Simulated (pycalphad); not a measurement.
An equivalent pycalphad script:

```python
from pycalphad import Database, equilibrium, calculate, variables as v
import numpy as np
db = Database('COST507.tdb')
comps = ['AL', 'W', 'VA']
phases = ['AL12W', 'AL2W', 'AL4W', 'AL5W', 'AL77W23', 'AL7W3', 'BCC_A2', 'FCC_A1', 'LIQUID']
from pycalphad.mapping import BinaryStrategy
m = BinaryStrategy(db, comps, phases, {v.X('W'): (0, 1, 0.02), v.T: (500, 3050, 10), v.P: 101325, v.N: 1})
m.do_map()
```

Source of the numbers: pycalphad with the COST 507 light-alloy database (1999); pressure 1 atm. No gas phase is included, though pure Al would boil below 3050 K. The database dates from 1999; later assessments differ in places, in temperatures and in the compounds included. Kinetics are ignored, which matters at the lower temperatures.

Three-phase equilibria found:

| type | reaction on cooling | T (K) | W in phase 1 (at.%) | W in phase 2 (at.%) | W in phase 3 (at.%) |
|---|---|---|---|---|---|
| peritectic | LIQUID + AL2W → AL7W3 | 1706.8 | 19.0 | 30.0 | 33.3 |
| peritectic | LIQUID + AL7W3 → AL77W23 | 1648.2 | 17.2 | 23.0 | 30.0 |
| peritectic | LIQUID + AL77W23 → AL4W | 1604.1 | 12.7 | 20.0 | 23.0 |
| eutectoid | AL2W → AL7W3 + BCC_A2 | 1602.6 | 30.0 | 33.3 | 84.7 |
| eutectoid | AL7W3 → AL77W23 + BCC_A2 | 1580.0 | 23.0 | 30.0 | 84.1 |
| eutectoid | AL77W23 → AL4W + BCC_A2 | 1571.0 | 20.0 | 23.0 | 84.0 |
| peritectic | LIQUID + AL5W → AL12W | 969.5 | 0.03 | 7.7 | 16.7 |
| peritectic | LIQUID + AL12W → FCC_A1 | 933.6 | 0.01 | 0.03 | 7.7 |

Phases 1 to 3 are ordered by rising W content. The map covers 500 K to 3050 K; reactions that its mapper missed or could not classify are not listed.

Database names, with the compositions (at.%) that they take in these runs: AL2W: Al 67 W 33; AL7W3: Al 70 W 30; AL77W23: Al 77 W 23; AL4W: Al 80 W 20; AL5W: Al 83 W 17; AL12W: Al 92 W 8. FCC_A1 is fcc; BCC_A2 is bcc.
